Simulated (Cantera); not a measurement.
Feed: 1 mol CHF3, 0.071 mol CH4, 4 mol H2, held at 1673.15 K and 0.0200 bar.

Cantera equilibrium calculation (NASA polynomials, part measured and part estimated; ideal gas, pure solids and liquids). Candidate condensed phases: C, C6H6, C7H8, C8H18; 95 gas species. Equilibrium is a limit: real reactors are often held back by kinetics, nucleation or transport.

Base state: H2 0.511, HF 0.488, H 0.000577, C2H2 (acetylene) 2.92e-5 (mole fractions); condensed: C(graphite).

**Question.** What changes in the equilibrium state with this change: temperature from 1673.15 K to 2600 K?

**Answer.** 
| species | before | after |
|---|---|---|
| HF | 0.488 | 0.447 |
| H2 | 0.511 | 0.379 |
| H | 0.000577 | 0.167 |
| C2H | <1e-9 | 0.000238 |
| C3 | <1e-9 | 0.000111 |
| C4H2 | <1e-9 | 4.13e-5 |
| C | <1e-9 | 3.12e-5 |
| C(graphite), mol | 1.07 | 0.981 |
